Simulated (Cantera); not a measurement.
Cantera with NASA thermochemical tables; ideal gases at 1 bar, condensed phases pure. Values are per mole of reaction as written; species without (g) are pure solids or liquids, kept so even where they would boil at 1 bar. ZrN: taken at fixed stoichiometry.

**Question.** Between 2323 and 2848 K, where is each reaction favourable under standard conditions?
- O2(g) + 4 ZrN = 4 Zr + 2 N2O(g)

**Answer.** 
- O2(g) + 4 ZrN = 4 Zr + 2 N2O(g): ΔG° is 1106 kJ at 2323 K and 974 kJ at 2848 K; it stays positive (K < 1). ΔH° is 1686 kJ and ΔS° 250 J/K at 2848 K.
